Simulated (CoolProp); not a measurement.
The fluid at 293.15 K and 0.27 MPa expands adiabatically to 0.055 MPa with isentropic efficiency 0.85. The same conditions are run with several fluids, on thermodynamics alone (safety and materials aside).

Model: reference Helmholtz-energy equation of state of each fluid (R1234yf: Lemmon 2022; CH3F (R41): Lemmon 2006; propylene: Lemmon 2013; R13: Platzer 1990; methane: Setzmann 1991), in CoolProp. The equations of Platzer and Polt are older, rougher fits.

| fluid | work (kJ/kg) | final temperature (K) | final density (kg/m³) |
|---|---|---|---|
| R1234yf | ___ | ___ | 2.98 |
| CH3F (R41) | ___ | 214.7 | 1.06 |
| propylene | 68.1 | 241.5 | 1.17 |
| R13 | 27.9 | ___ | ___ |
| methane | ___ | 213.2 | 0.499 |

Fill in the missing entries.


- R1234yf, work (kJ/kg): 25.8
- R1234yf, final temperature (K): 258.5
- CH3F (R41), work (kJ/kg): 79.3
- R13, final temperature (K): 244.5
- R13, final density (kg/m³): 2.85
- methane, work (kJ/kg): 170
